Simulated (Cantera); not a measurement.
A closed system holds: 1 mol CHF₃, 3.4 mol H₂, at 2.70 Pa.

These are equilibrium values from Cantera (NASA tables, ideal gas, pure condensed phases), not measurements of a reactor. Candidate condensed phases: C, C₆H₆, C₇H₈, C₈H₁₈; 95 gas species. Kinetics and transport are ignored. All values below are at 1473 K.

Base state: HF 0.555, H₂ 0.443, H 0.00162 (mole fractions); condensed: C(graphite).

### Question
What changes in the equilibrium state with this change: H₂ from 3.4 to 0.8 mol?

### Answer
```csv
species,before,after
HF,0.555,0.961
CF₄,<1e-9,0.0361
F,4.57e-8,0.00144
H₂,0.443,1.34e-9
CF₂,<1e-9,0.00104
CF₃,<1e-9,2.58e-5
H,0.00162,8.91e-8
"C(graphite), mol",1.000,0.900
```
Gases not in the tables: C₂F₆ and larger saturated fluorocarbons.
